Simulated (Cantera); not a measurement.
## Thermodynamics of silicon etching in halogen gases, feed Si + Br₂ + H₂

Input: 1 mol Si, 2.7 mol Br₂, 0.37 mol H₂, equilibrated at 15000 Pa.

Equilibrium computed with Cantera from the NASA thermochemical tables; the gas is ideal and each condensed phase is pure. Candidate condensed phases: Br₂, Si; 19 gas species. The tables' values for SiBr₃ are old estimates; treat these amounts as uncertain. Rates play no part.

From 748 K to 1648 K nothing is condensed. The main Si-bearing gas is SiBr₄ throughout.

```json
[
 {"T (K)": "748", "x SiBr₄": "0.483", "x HBr": "0.357", "x Br": "0.000113", "x Br₂": "0.159", "x SiBr₃": "2.37e-11", "x SiBr₂": "<1e-12"},
 {"T (K)": "823", "x SiBr₄": "0.483", "x HBr": "0.357", "x Br": "0.000471", "x Br₂": "0.159", "x SiBr₃": "6.57e-10", "x SiBr₂": "<1e-12"},
 {"T (K)": "898", "x SiBr₄": "0.483", "x HBr": "0.357", "x Br": "0.00155", "x Br₂": "0.159", "x SiBr₃": "1.04e-8", "x SiBr₂": "<1e-12"},
 {"T (K)": "973", "x SiBr₄": "0.482", "x HBr": "0.357", "x Br": "0.00423", "x Br₂": "0.157", "x SiBr₃": "1.07e-7", "x SiBr₂": "7.29e-12"},
 {"T (K)": "1048", "x SiBr₄": "0.481", "x HBr": "0.356", "x Br": "0.00996", "x Br₂": "0.154", "x SiBr₃": "7.95e-7", "x SiBr₂": "2.27e-10"},
 {"T (K)": "1123", "x SiBr₄": "0.478", "x HBr": "0.354", "x Br": "0.0207", "x Br₂": "0.147", "x SiBr₃": "4.52e-6", "x SiBr₂": "4.53e-9"},
 {"T (K)": "1198", "x SiBr₄": "0.474", "x HBr": "0.351", "x Br": "0.0386", "x Br₂": "0.137", "x SiBr₃": "2.09e-5", "x SiBr₂": "6.38e-8"},
 {"T (K)": "1273", "x SiBr₄": "0.467", "x HBr": "0.346", "x Br": "0.0653", "x Br₂": "0.122", "x SiBr₃": "8.25e-5", "x SiBr₂": "6.88e-7"},
 {"T (K)": "1348", "x SiBr₄": "0.459", "x HBr": "0.339", "x Br": "0.100", "x Br₂": "0.101", "x SiBr₃": "0.000287", "x SiBr₂": "6.07e-6"},
 {"T (K)": "1423", "x SiBr₄": "0.448", "x HBr": "0.332", "x Br": "0.140", "x Br₂": "0.0784", "x SiBr₃": "0.000912", "x SiBr₂": "4.63e-5"},
 {"T (K)": "1498", "x SiBr₄": "0.436", "x HBr": "0.324", "x Br": "0.181", "x Br₂": "0.0561", "x SiBr₃": "0.00269", "x SiBr₂": "0.000316"},
 {"T (K)": "1573", "x SiBr₄": "0.418", "x HBr": "0.316", "x Br": "0.218", "x Br₂": "0.0380", "x SiBr₃": "0.00736", "x SiBr₂": "0.00193"},
 {"T (K)": "1648", "x SiBr₄": "0.385", "x HBr": "0.304", "x Br": "0.257", "x Br₂": "0.0263", "x SiBr₃": "0.0176", "x SiBr₂": "0.00959"}
]
```
x: gas mole fraction; nothing condenses.
